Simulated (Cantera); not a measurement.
A closed system holds: 1 mol CH₃SiH₃, a varied amount of C₃H₈, 240 mol H₂, at 3600 Pa.

Method: chemical equilibrium by Gibbs-energy minimisation in Cantera with the NASA 1993 tables (ideal gas, pure condensed phases). Candidate condensed phases: C, C₆H₆, C₇H₈, C₈H₁₈, Si, SiC; 87 gas species. The feed counts by its element totals alone. Equilibrium is a limit: real reactors are often held back by kinetics, nucleation or transport.

Stable condensed phases, one row left out:

```
T in K \ n(C₃H₈) in mol
         0.0034  0.005 0.0075  0.011  0.017  0.025  0.037  0.056  0.083   0.12   0.18   0.28
   1425       A      A      A      A      B      B      B      B      B      B      B      B
   1325       A      A      A      A      A      B      B      B      B      B      B      B
   1275       A      A      A      A      A      A      B      B      B      B      B      B
   1225       A      A      A      A      A      A      A      B      B      B      B      B
   1175       A      A      A      A      A      A      A      B      B      B      B      B
   1125       A      A      A      A      A      A      A      A      A      B      B      B
   1075       A      A      A      A      A      A      A      A      A      A      B      B
   1025       A      A      A      A      A      A      A      A      A      A      A      B
    975       A      A      A      A      A      A      A      A      A      A      A      A
```

A: SiC; B: C + SiC.

Question: Give the row for 1375 K.

Answer: 0.0034: SiC; 0.005: SiC; 0.0075: SiC; 0.011: SiC; 0.017: C + SiC; 0.025: C + SiC; 0.037: C + SiC; 0.056: C + SiC; 0.083: C + SiC; 0.12: C + SiC; 0.18: C + SiC; 0.28: C + SiC.
